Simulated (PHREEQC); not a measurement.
PHREEQC input (ion-association model, wateq4f.dat):

```
SOLUTION 1
  temp 54
  units mol/kgw
  pH 7 charge
  N(5) 0.0022
  Na 0.0022
END
```

Output:

```
Initial solution 1.

-----------------------------Solution composition------------------------------

	Elements           Molality       Moles

	N(5)              2.200e-03   2.200e-03
	Na                2.200e-03   2.200e-03

----------------------------Description of solution----------------------------

                                       pH  =   6.587      Charge balance
                                       pe  =   4.000
                        Activity of water  =   1.000
                 Ionic strength (mol/kgw)  =   2.200e-03
                       Mass of water (kg)  =   1.000e+00
                 Total alkalinity (eq/kg)  =  -2.298e-15
                       Temperature (°C)  =  54.00
                  Electrical balance (eq)  =   3.939e-14
 Percent error, 100*(Cat-|An|)/(Cat+|An|)  =   0.00
                               Iterations  =   3
                                  Total H  = 1.110124e+02
                                  Total O  = 5.551282e+01

----------------------------Distribution of species----------------------------

                                               Log       Log       Log    mole V
   Species          Molality    Activity  Molality  Activity     Gamma  cm³/mol

   H+              2.726e-07   2.590e-07    -6.565    -6.587    -0.022      0.00
   OH-             2.726e-07   2.579e-07    -6.565    -6.588    -0.024     (0)
   H2O             5.551e+01   9.999e-01     1.744    -0.000     0.000     18.27
H(0)          7.297e-25
   H2              3.649e-25   3.651e-25   -24.438   -24.438     0.000     (0)
N(5)          2.200e-03
   NO3-            2.200e-03   2.081e-03    -2.658    -2.682    -0.024     (0)
Na            2.200e-03
   Na+             2.200e-03   2.083e-03    -2.658    -2.681    -0.024     (0)
O(0)          2.116e-35
   O2              1.058e-35   1.058e-35   -34.976   -34.975     0.000     (0)

------------------------------Saturation indices-------------------------------

  Phase               SI** log IAP   log K(327 K,   1 atm)

  H2(g)           -21.17    -24.44   -3.26  H2
  H2O(g)           -0.83     -0.00    0.83  H2O
  O2(g)           -31.93    -34.98   -3.05  O2

**For a gas, SI = log10(fugacity). Fugacity = pressure * phi / 1 atm.
  For ideal gases, phi = 1.
```

No solid was allowed to form. Away from 25 °C the constants follow the database's enthalpies or fits; those with neither stay at their 25 °C values. Rows of some solids may be left out of the saturation table. The pe isn't typed and stays at its default of 4, so the indices of metals, sulfur and redox gases mean little. Solids whose constants lack an enthalpy keep their 25 °C log K in the table.
